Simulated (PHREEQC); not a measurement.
Part of a PHREEQC output (Pitzer model, pitzer.dat) (species under 1e-09 mol/kgw left out):

```
Initial solution 1.

-----------------------------Solution composition------------------------------

	Elements           Molality       Moles

	B                 2.040e-01   2.040e-01
	Br                4.800e+00   4.800e+00
	C(4)              7.725e-05   7.725e-05  Equilibrium with CO2(g)
	Cl                2.100e+00   2.100e+00
	Mg                1.800e+00   1.800e+00
	Na                3.402e+00   3.402e+00

----------------------------Description of solution----------------------------

                                       pH  =   6.248      Charge balance
                                       pe  =   4.000
    Specific Conductance (µS/cm,  20°C)  = 169797
                        Density (g/cm³)  =   1.38494
                               Volume (L)  =   1.15112
                        Activity of water  =   0.661
                 Ionic strength (mol/kgw)  =   8.603e+00
                       Mass of water (kg)  =   1.000e+00
                 Total alkalinity (eq/kg)  =   1.020e-01
                       Total CO2 (mol/kg)  =   7.725e-05
                       Temperature (°C)  =  20.00
                  Electrical balance (eq)  =   2.192e-11
 Percent error, 100*(Cat-|An|)/(Cat+|An|)  =   0.00
                               Iterations  =  28
                         Gamma iterations  =   8
                      Osmotic coefficient  =   1.88439
                         Density of water  =   0.99820
                                  Total H  = 1.117178e+02
                                  Total O  = 5.621603e+01

----------------------------Distribution of species----------------------------

                                                    MacInnes  MacInnes
                                MacInnes       Log       Log       Log    mole V
   Species          Molality    Activity  Molality  Activity     Gamma  cm³/mol

   OH-             1.568e-07   8.008e-09    -6.805    -8.097    -1.292      7.66
   H+              2.163e-08   5.649e-07    -7.665    -6.248     1.417      0.00
   H2O             5.551e+01   6.608e-01     1.744    -0.180     0.000     18.05
B             2.040e-01
   B(OH)3          9.970e-02   7.549e-02    -1.001    -1.122    -0.121     38.83
   MgB(OH)4+       9.929e-02   1.507e-01    -1.003    -0.822     0.181     (0)
   B3O3(OH)4-      1.072e-03   5.170e-05    -2.970    -4.286    -1.317     (0)
   B(OH)4-         9.297e-04   5.093e-05    -3.032    -4.293    -1.261     (0)
   B4O5(OH)4-2     2.159e-04   2.590e-08    -3.666    -7.587    -3.921     (0)
Br            4.800e+00
   Br-             4.800e+00   4.915e+00     0.681     0.692     0.010     26.07
C(4)          7.725e-05
   MgCO3           4.178e-05   4.178e-05    -4.379    -4.379     0.000    -17.08
   HCO3-           3.053e-05   6.159e-06    -4.515    -5.210    -0.695     42.26
   CO2             3.807e-06   1.239e-05    -5.419    -4.907     0.512     34.19
   CO3-2           1.123e-06   4.483e-10    -5.949    -9.348    -3.399     12.48
Cl            2.100e+00
   Cl-             2.100e+00   1.413e+00     0.322     0.150    -0.172     20.34
Mg            1.800e+00
   Mg+2            1.701e+00   1.181e+02     0.231     2.072     1.842    -16.59
   MgB(OH)4+       9.929e-02   1.507e-01    -1.003    -0.822     0.181     (0)
   MgOH+           1.643e-04   1.376e-04    -3.784    -3.861    -0.077     (0)
   MgCO3           4.178e-05   4.178e-05    -4.379    -4.379     0.000    -17.08
Na            3.402e+00
   Na+             3.402e+00   1.400e+01     0.532     1.146     0.614      1.72

------------------------------Saturation indices-------------------------------

  Phase               SI** log IAP   log K(293 K,   1 atm)

  Bischofite       -3.36      1.29    4.65  MgCl2:6H2O
  Borax            -3.06      9.40   12.46  Na2(B4O5(OH)4):8H2O
  Boric_acid,s     -1.09     -1.12   -0.03  B(OH)3
  Brucite          -3.18    -14.12  -10.94  Mg(OH)2
  CO2(g)           -3.50     -4.91   -1.41  CO2	 Pressure   0.0 atm, phi 1.000
  H2O(g)           -1.81     -0.18    1.63  H2O
  Halite           -0.27      1.30    1.57  NaCl
  Magnesite         0.54     -7.28   -7.82  MgCO3
  MgCl2_2H2O      -12.97      2.01   14.98  MgCl2:2H2O
  MgCl2_4H2O       -5.43      1.65    7.08  MgCl2:4H2O
  NaB5O8:5H2O      -3.75      2.14    5.89  NaB5O8:5H2O
  NaBO2:4H2O       -3.84      5.73    9.57  NaBO2:4H2O
  Nahcolite        -3.71    -14.45  -10.74  NaHCO3
  Natron           -8.03     -8.86   -0.82  Na2CO3:10H2O
  Trona           -10.48    -21.87  -11.38  Na3H(CO3)2:2H2O

**For a gas, SI = log10(fugacity). Fugacity = pressure * phi / 1 atm.
  For ideal gases, phi = 1.
```

What share of the C does its main species hold, and what mean charge does dissolved C carry?

MgCO3 holds 54 % of the C; over all its species the charge per C is -0.42.

No solid was allowed to form. Saturation is exceeded, for instance for Magnesite (slow to form); the values hold only as long as no solid forms. In brines, pH and single-ion activities rest on the MacInnes convention. Rows of some solids may be left out of the saturation table. The pe isn't typed and stays at its default of 4, so the indices of metals, sulfur and redox gases mean little.
